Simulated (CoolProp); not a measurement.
A simple Rankine cycle with R1234ze(E): condensing at 322.15 K, boiler at 2.69 MPa, turbine inlet 382.2 K, turbine efficiency 0.6, pump efficiency 0.6, no recuperator. Each further row changes one setting.

Computed with CoolProp (reference Helmholtz-energy equation of state, Thol 2016).

| case | thermal efficiency (%) | net work (kJ/kg) | heat in (kJ/kg) | turbine exit temperature (K) | volume ratio over the turbine |
|---|---|---|---|---|---|
| as stated | 5.2 | 9.50 | 183 | 347.1 | 3.22 |
| turbine inlet 402.2 K | [?] | 11.2 | 211 | 371.3 | 3.04 |
| condensing temperature 314.15 K | 6.1 | 11.9 | 195 | 341.9 | 4.03 |
| boiler pressure 1.88 MPa | 3.8 | 7.47 | 198 | 363.2 | 2.04 |
| turbine efficiency 0.5 | [?] | 7.47 | 183 | [?] | 3.25 |

Question: Complete the blanks.

Answer: 
- turbine inlet 402.2 K, thermal efficiency (%): 5.3
- turbine efficiency 0.5, thermal efficiency (%): 4.1
- turbine efficiency 0.5, turbine exit temperature (K): 349.0
